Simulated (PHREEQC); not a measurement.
Part of a PHREEQC output (ion-association model, phreeqc.dat) (species under 1e-09 mol/kgw left out):

```
Initial solution 1.

-----------------------------Solution composition------------------------------

	Elements           Molality       Moles

	Br                7.400e-02   7.400e-02
	N(-3)             7.407e-02   7.407e-02
	P                 3.300e-05   3.300e-05

----------------------------Description of solution----------------------------

                                       pH  =   5.984      Charge balance
                                       pe  =   4.000
    Specific Conductance (µS/cm,  25°C)  = 9434
                        Density (g/cm³)  =   1.00110
                               Volume (L)  =   1.00614
                        Activity of water  =   0.997
                 Ionic strength (mol/kgw)  =   7.404e-02
                       Mass of water (kg)  =   1.000e+00
                 Total alkalinity (eq/kg)  =   3.300e-05
                       Temperature (°C)  =  25.00
                  Electrical balance (eq)  =  -4.011e-13
 Percent error, 100*(Cat-|An|)/(Cat+|An|)  =  -0.00
                               Iterations  =   6
                                  Total H  = 1.113087e+02
                                  Total O  = 5.550635e+01

----------------------------Distribution of species----------------------------

                                               Log       Log       Log    mole V
   Species          Molality    Activity  Molality  Activity     Gamma  cm³/mol

   H+              1.239e-06   1.038e-06    -5.907    -5.984    -0.077      0.00
   OH-             1.241e-08   9.729e-09    -7.906    -8.012    -0.106     -3.80
   H2O             5.551e+01   9.975e-01     1.744    -0.001     0.000     18.07
Br            7.400e-02
   Br-             7.400e-02   5.752e-02    -1.131    -1.240    -0.109     24.78
N(-3)         7.407e-02
   NH4+            7.404e-02   5.702e-02    -1.131    -1.244    -0.113     18.15
   NH3             3.078e-05   3.131e-05    -4.512    -4.504     0.007     24.42
P             3.300e-05
   H2PO4-          2.955e-05   2.382e-05    -4.529    -4.623    -0.094     33.52
   HPO4-2          3.448e-06   1.425e-06    -5.462    -5.846    -0.384      7.62
   H3PO4           3.578e-09   3.639e-09    -8.446    -8.439     0.007     47.41

------------------------------Saturation indices-------------------------------

  Phase               SI** log IAP   log K(298 K,   1 atm)

  H2(g)           -20.02    -23.12   -3.10  H2
  H2O(g)           -1.50     -0.00    1.50  H2O
  NH3(g)           -6.30     -4.50    1.80  NH3
  O2(g)           -43.25    -46.15   -2.89  O2

**For a gas, SI = log10(fugacity). Fugacity = pressure * phi / 1 atm.
  For ideal gases, phi = 1.
```

**Question.** What share of the P does its main species hold, and what mean charge does dissolved P carry?

**Answer.** H2PO4- holds 90 % of the P; over all its species the charge per P is -1.10.

No solid was allowed to form. Complexes and solids missing from the database can't appear. Rows of some solids may be left out of the saturation table. The pe isn't typed and stays at its default of 4, so the indices of metals, sulfur and redox gases mean little.
